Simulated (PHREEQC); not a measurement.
Predominance of Ag at 40 °C: total Ag 0.0001 mol/kgw, in an inert sodium salt; pH is set by adding NaOH or an inert acid, and the ionic strength runs from 0.10 to 0.56 mol/kgw over the map. No CO2 enters from the air. The second axis is pe, inside the stability field of water, with full redox equilibrium. Only these solids could form: Ag2O, AgMetal.  Each point names the form that holds most of the Ag.

All values are PHREEQC results (ion-association model, wateq4f.dat), not measurements.

Q: Which form predominates at each of these points? (1) pH 13, pe -8.5 (Eh -0.53 V); (2) pH 3, pe 12.5 (Eh 0.78 V); (3) pH 1, pe 5 (Eh 0.31 V); (4) pH 4, pe 14 (Eh 0.87 V).

A: (1) AgMetal (solid); (2) Ag+; (3) AgMetal (solid); (4) Ag+.

Phases and species missing from the database can't appear, and slow reactions may keep a real system off this map. Constants without temperature data keep their 25 °C values here.
